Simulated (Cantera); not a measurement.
Stirred combustor or abatement burner

A perfectly stirred reactor is fed with 8.26 % C₂H₆, 19.3 % O₂, 72.5 % N₂, at 3.90 bar; it is adiabatic with a 800 K inlet, and is followed from long to short residence time, starting on the burning branch (τ in s: 0.29, 0.13, 0.058, 0.026, 0.012, 0.0053, 0.0024, 0.0011, 0.00048, 0.00022, 9.8e-05, 4.4e-05).

Detailed kinetics in Cantera: GRI-Mech 3.0 (53 species, 325 reactions).

| τ (s) | T (K) | x C₂H₆ | x O₂ | x N₂O | x CO₂ | x H₂O₂ |
|---|---|---|---|---|---|---|
| 0.29 | 2329 | 3.48e-8 | 1.40e-5 | 1.11e-8 | 0.0416 | 4.67e-9 |
| 0.13 | 2328 | 7.67e-8 | 2.04e-5 | 1.30e-8 | 0.0416 | 5.32e-9 |
| 0.058 | 2326 | 1.69e-7 | 3.32e-5 | 1.68e-8 | 0.0416 | 6.55e-9 |
| 0.026 | 2324 | 3.65e-7 | 5.76e-5 | 2.35e-8 | 0.0416 | 8.75e-9 |
| 0.012 | 2320 | 7.60e-7 | 0.000100 | 3.45e-8 | 0.0416 | 1.24e-8 |
| 0.0053 | 2315 | 1.63e-6 | 0.000182 | 5.33e-8 | 0.0416 | 1.89e-8 |
| 0.0024 | 2309 | 3.38e-6 | 0.000327 | 8.20e-8 | 0.0415 | 2.94e-8 |
| 0.0011 | 2301 | 6.94e-6 | 0.000587 | 1.24e-7 | 0.0414 | 4.62e-8 |
| 0.00048 | 2290 | 1.51e-5 | 0.00112 | 1.84e-7 | 0.0411 | 7.66e-8 |
| 0.00022 | 2274 | 3.26e-5 | 0.00212 | 2.38e-7 | 0.0404 | 1.30e-7 |
| 9.8e-5 | 2247 | 7.65e-5 | 0.00433 | 2.33e-7 | 0.0387 | 2.50e-7 |
| 4.4e-5 | 2187 | 0.000210 | 0.00973 | 1.31e-7 | 0.0347 | 5.82e-7 |
x: mole fraction; the columns are a selection and need not sum to one.
